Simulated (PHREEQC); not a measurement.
Part of a PHREEQC output (ion-association model, phreeqc.dat) (species under 1e-09 mol/kgw left out):

```
Initial solution 1.

-----------------------------Solution composition------------------------------

	Elements           Molality       Moles

	Ca                3.600e-03   3.600e-03
	Cl                7.235e-03   7.235e-03
	K                 3.500e-05   3.500e-05
	Na                2.200e-01   2.200e-01
	P                 1.100e-01   1.100e-01

----------------------------Description of solution----------------------------

                                       pH  =   8.519      Charge balance
                                       pe  =   4.000
    Specific Conductance (µS/cm,  20°C)  = 12500
                        Density (g/cm³)  =   1.01284
                               Volume (L)  =   1.00314
                        Activity of water  =   0.994
                 Ionic strength (mol/kgw)  =   3.064e-01
                       Mass of water (kg)  =   1.000e+00
                 Total alkalinity (eq/kg)  =   1.100e-01
                       Temperature (°C)  =  20.00
                  Electrical balance (eq)  =  -1.039e-13
 Percent error, 100*(Cat-|An|)/(Cat+|An|)  =  -0.00
                               Iterations  =  10
                                  Total H  = 1.111224e+02
                                  Total O  = 5.594622e+01

----------------------------Distribution of species----------------------------

                                               Log       Log       Log    mole V
   Species          Molality    Activity  Molality  Activity     Gamma  cm³/mol

   OH-             3.339e-06   2.251e-06    -5.476    -5.648    -0.171     -3.53
   H+              3.863e-09   3.024e-09    -8.413    -8.519    -0.106      0.00
   H2O             5.551e+01   9.944e-01     1.744    -0.002     0.000     18.05
Ca            3.600e-03
   CaPO4-          1.610e-03   1.163e-03    -2.793    -2.935    -0.141     (0)
   CaHPO4          1.524e-03   1.636e-03    -2.817    -2.786     0.031     (0)
   Ca+2            4.600e-04   1.337e-04    -3.337    -3.874    -0.537    -17.17
   CaH2PO4+        5.284e-06   3.815e-06    -5.277    -5.418    -0.141     (0)
   CaOH+           9.924e-09   7.294e-09    -8.003    -8.137    -0.134     (0)
Cl            7.235e-03
   Cl-             7.235e-03   4.964e-03    -2.141    -2.304    -0.164     18.37
K             3.500e-05
   K+              3.349e-05   2.282e-05    -4.475    -4.642    -0.167      9.25
   KHPO4-          1.512e-06   1.092e-06    -5.820    -5.962    -0.141     39.28
Na            2.200e-01
   Na+             2.098e-01   1.535e-01    -0.678    -0.814    -0.136     -1.07
   NaHPO4-         1.017e-02   7.346e-03    -1.993    -2.134    -0.141     53.99
P             1.100e-01
   HPO4-2          9.489e-02   2.455e-02    -1.023    -1.610    -0.587      8.73
   NaHPO4-         1.017e-02   7.346e-03    -1.993    -2.134    -0.141     53.99
   H2PO4-          1.704e-03   1.230e-03    -2.769    -2.910    -0.141     34.11
   CaPO4-          1.610e-03   1.163e-03    -2.793    -2.935    -0.141     (0)
   CaHPO4          1.524e-03   1.636e-03    -2.817    -2.786     0.031     (0)
   PO4-3           9.536e-05   3.305e-06    -4.021    -5.481    -1.460    -18.86
   CaH2PO4+        5.284e-06   3.815e-06    -5.277    -5.418    -0.141     (0)
   KHPO4-          1.512e-06   1.092e-06    -5.820    -5.962    -0.141     39.28

------------------------------Saturation indices-------------------------------

  Phase               SI** log IAP   log K(293 K,   1 atm)

  H2(g)           -25.08    -28.17   -3.09  H2
  H2O(g)           -1.64     -0.00    1.63  H2O
  Halite           -4.68     -3.12    1.57  NaCl
  Hydroxyapatite   12.84      9.88   -2.97  Ca5(PO4)3OH
  O2(g)           -34.84    -37.69   -2.85  O2
  Sylvite          -7.82     -6.95    0.87  KCl

**For a gas, SI = log10(fugacity). Fugacity = pressure * phi / 1 atm.
  For ideal gases, phi = 1.
```

### Question
What share of the Na does its main species hold, and what mean charge does dissolved Na carry?

### Answer
Na+ holds 95 % of the Na; over all its species the charge per Na is 0.91.

This is a speciation only: nothing precipitates in the calculation. Saturation is exceeded, for instance for Hydroxyapatite; the values hold only as long as no solid forms. Rows of some solids may be left out of the saturation table. The pe isn't typed and stays at its default of 4, so the indices of metals, sulfur and redox gases mean little. The printed conductance leaves out ions that have no diffusion coefficient in the database.
